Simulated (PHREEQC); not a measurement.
Part of a PHREEQC output (ion-association model, wateq4f.dat) (species under 1e-09 mol/kgw left out):

```
Initial solution 1.

-----------------------------Solution composition------------------------------

	Elements           Molality       Moles

	F                 1.204e-03   1.204e-03
	Si                3.400e-05   3.400e-05

----------------------------Description of solution----------------------------

                                       pH  =   3.210      Charge balance
                                       pe  =   4.000
                        Activity of water  =   1.000
                 Ionic strength (mol/kgw)  =   6.335e-04
                       Mass of water (kg)  =   1.000e+00
                 Total alkalinity (eq/kg)  =  -1.204e-03
                       Temperature (°C)  =  25.00
                  Electrical balance (eq)  =  -6.141e-19
 Percent error, 100*(Cat-|An|)/(Cat+|An|)  =  -0.00
                               Iterations  =   9
                                  Total H  = 1.110138e+02
                                  Total O  = 5.550635e+01

----------------------------Distribution of species----------------------------

                                               Log       Log       Log    mole V
   Species          Molality    Activity  Molality  Activity     Gamma  cm³/mol

   H+              6.331e-04   6.159e-04    -3.199    -3.210    -0.012      0.00
   H2O             5.551e+01   1.000e+00     1.744    -0.000     0.000     18.07
F             1.204e-03
   F-              6.308e-04   6.130e-04    -3.200    -3.213    -0.012     (0)
   HF              5.661e-04   5.662e-04    -3.247    -3.247     0.000     (0)
   HF2-            1.371e-06   1.332e-06    -5.863    -5.876    -0.012     (0)
   H2F2            8.354e-07   8.355e-07    -6.078    -6.078     0.000     (0)
   SiF6-2          4.346e-07   3.880e-07    -6.362    -6.411    -0.049     (0)
Si            3.400e-05
   H4SiO4          3.357e-05   3.357e-05    -4.474    -4.474     0.000     (0)
   SiF6-2          4.346e-07   3.880e-07    -6.362    -6.411    -0.049     (0)

------------------------------Saturation indices-------------------------------

  Phase               SI** log IAP   log K(298 K,   1 atm)

  Chalcedony       -0.92     -4.47   -3.55  SiO2
  Cristobalite     -0.89     -4.47   -3.59  SiO2
  H2(g)           -14.42    -17.57   -3.15  H2
  H2O(g)           -1.51     -0.00    1.51  H2O
  O2(g)           -54.35    -57.24   -2.89  O2
  Quartz           -0.49     -4.47   -3.98  SiO2
  Silicagel        -1.46     -4.47   -3.02  SiO2
  SiO2(a)          -1.76     -4.47   -2.71  SiO2

**For a gas, SI = log10(fugacity). Fugacity = pressure * phi / 1 atm.
  For ideal gases, phi = 1.
```

Question: What share of the Si does its main species hold, and what mean charge does dissolved Si carry?

Answer: H4SiO4 holds 99 % of the Si; over all its species the charge per Si is -0.03.

This is a speciation only: nothing precipitates in the calculation. Species that the database lacks are ignored. SiF6-2 is the database's only silicon fluoride. Rows of some solids may be left out of the saturation table. The pe isn't typed and stays at its default of 4, so the indices of metals, sulfur and redox gases mean little.
